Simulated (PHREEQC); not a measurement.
PHREEQC input (ion-association model, phreeqc.dat):

```
SOLUTION 1
  temp 25
  units mol/kgw
  pH 7 charge
END
SELECTED_OUTPUT 1
  -reset false
  -pH true
  -pe true
  -ionic_strength true
  -water true
  -totals Na S Si S(-2) S(6)
  -molalities H+ Na+ H4SiO4 SO4-2 OH- O2 HSO4- S-2 HS- H2S
    NaOH NaSO4- H3SiO4- H2SiO4-2
  -equilibrium_phases SiO2(a)
PRINT
  -reset false
USE solution 1
REACTION 1
  Na2SO4 1
  0 0.00208 0.00417 0.00625 0.00833 0.0104 0.0125 0.0146 0.0167 0.0187 0.0208 0.0229 0.025 moles
EQUILIBRIUM_PHASES 1
  SiO2(a) 0 0.1
  O2(g) -0.68 10
END
```

Selected output (columns that matter, 11 of 13 rows; Na2SO4 added (mol) added in front):

```
Na2SO4 added (mol)	pH	mu	Na	S	Si	m_H+	m_Na+	m_H4SiO4	m_SO4-2	m_OH-	m_NaSO4-	SiO2(a)
0	6.264	5.4492e-07	0	0	0.0019422	5.4492e-07	0	0.0019417	0	1.8606e-08	0	0.098058
0.00208	6.2915	0.0061798	0.0041603	0.0020801	0.0019391	5.5079e-07	0.0041298	0.0019385	0.0020495	2.1553e-08	3.0529e-05	0.098061
0.00417	6.3105	0.012296	0.0083406	0.0041703	0.001936	5.3959e-07	0.0082331	0.0019354	0.0040626	2.3218e-08	0.00010753	0.098064
0.00833	6.338	0.024269	0.016661	0.0083306	0.00193	5.2053e-07	0.0163	0.0019293	0.0079689	2.5727e-08	0.00036145	0.09807
0.0104	6.3487	0.030146	0.020801	0.010401	0.001927	5.127e-07	0.020273	0.0019263	0.0098722	2.6759e-08	0.00052826	0.098073
0.0125	6.3582	0.036061	0.025002	0.012501	0.001924	5.0563e-07	0.024281	0.0019232	0.01178	2.7711e-08	0.00072086	0.098076
0.0146	6.3667	0.041934	0.029202	0.014601	0.001921	4.9929e-07	0.028267	0.0019202	0.013666	2.8586e-08	0.00093481	0.098079
0.0167	6.3744	0.047767	0.033402	0.016701	0.0019181	4.9355e-07	0.032234	0.0019173	0.015532	2.94e-08	0.0011683	0.098082
0.0208	6.3875	0.059053	0.041603	0.020801	0.0019124	4.8372e-07	0.039927	0.0019115	0.019126	3.0845e-08	0.0016755	0.098088
0.0229	6.3935	0.064786	0.045803	0.022902	0.0019095	4.7927e-07	0.043844	0.0019086	0.020942	3.1526e-08	0.0019593	0.098091
0.025	6.399	0.070489	0.050003	0.025002	0.0019066	4.7514e-07	0.047745	0.0019057	0.022743	3.2172e-08	0.0022582	0.098094
```
